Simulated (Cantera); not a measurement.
A perfectly stirred reactor is fed with C2H6 : O2 : N2 = 1 : 2.06 : 7.74 (molar parts), at 26000 Pa; it is adiabatic with a 500 K inlet, and is followed from long to short residence time, starting on the burning branch (τ in s: 0.065, 0.025, 0.0097, 0.0037, 0.0014, 0.00056, 0.00022, 8.3e-05, 3.2e-05).

Detailed kinetics in Cantera: GRI-Mech 3.0 (53 species, 325 reactions).

Question: What does this change do: inlet temperature 500 to 575 K?

Answer: 
```
quantity                                                                       before                                after
------------------------------------------------  -----------------------------------  -----------------------------------
blow-out, bracketed by the residence times tried  burning at 1.40 ms, out at 0.560 ms  burning at 1.40 ms, out at 0.560 ms
x(C2H6) at τ = 65.0 ms                                                        5.01e-6                              3.51e-6
x(O2) at τ = 65.0 ms                                                         0.000229                             0.000174
x(O) at τ = 65.0 ms                                                           1.15e-5                              1.91e-5
x(HCN) at τ = 65.0 ms                                                        0.000188                             0.000131
x(C2H4) at τ = 65.0 ms                                                        8.84e-6                              5.13e-6
x(C2H6) at τ = 1.40 ms                                                       0.000264                             0.000179
x(O2) at τ = 1.40 ms                                                          0.00769                              0.00581
x(O) at τ = 1.40 ms                                                           7.74e-5                              8.78e-5
x(HCN) at τ = 1.40 ms                                                        0.000172                             0.000266
x(C2H4) at τ = 1.40 ms                                                       0.000536                             0.000334
```

Question: What does this change do: pressure from 26000 Pa to 630000 Pa?

Answer: 
| quantity | before | after |
|---|---|---|
| blow-out, bracketed by the residence times tried | burning at 1.40 ms, out at 0.560 ms | burning at 0.220 ms, out at 83.0 µs |
| x(C2H6) at τ = 65.0 ms | 5.01e-6 | 2.35e-6 |
| x(O2) at τ = 65.0 ms | 0.000229 | 0.000130 |
| x(O) at τ = 65.0 ms | 1.15e-5 | 1.13e-7 |
| x(HCN) at τ = 65.0 ms | 0.000188 | 3.33e-5 |
| x(C2H4) at τ = 65.0 ms | 8.84e-6 | 1.98e-5 |
| x(C2H6) at τ = 1.40 ms | 0.000264 | 7.98e-5 |
| x(O2) at τ = 1.40 ms | 0.00769 | 0.00300 |
| x(O) at τ = 1.40 ms | 7.74e-5 | 2.45e-6 |
| x(HCN) at τ = 1.40 ms | 0.000172 | 4.37e-5 |
| x(C2H4) at τ = 1.40 ms | 0.000536 | 0.000349 |
